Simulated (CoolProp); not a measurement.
The fluid at 298.15 K and 6.78 MPa flows at 4.4 m/s in a round tube of 25 mm bore and 1.5 µm roughness, fully developed (64/Re and Nu = 3.66 if laminar; Colebrook and Gnielinski if turbulent). The same conditions are run with several fluids, on thermodynamics alone (safety and materials aside).

The numbers come from the reference Helmholtz-energy equation of state of each fluid (CHF3 (R23): Penoncello 2003; R141b: Lemmon 2006; propylene: Lemmon 2013; ammonia: Gao 2020; p-xylene: Zhou 2012) in CoolProp.

| fluid | Reynolds number | Darcy friction factor | pressure drop (Pa/m) | heat-transfer coefficient (W/(m² K)) | mass flow (kg/h) |
|---|---|---|---|---|---|
| CHF3 (R23) | 1430000 | 0.0124 | 4270 | 9810 | 6930 |
| R141b | 313000 | 0.0150 | 7230 | 5480 | 9700 |
| propylene | 551000 | 0.0138 | 2790 | 7240 | 4070 |
| ammonia | 490000 | 0.0140 | 3300 | 20000 | 4730 |
| p-xylene | 148000 | 0.0170 | 5670 | 4800 | 6700 |

Transport values come from each fluid's own correlations; those of R141b, propylene are estimates that may be off by 10 % or more.
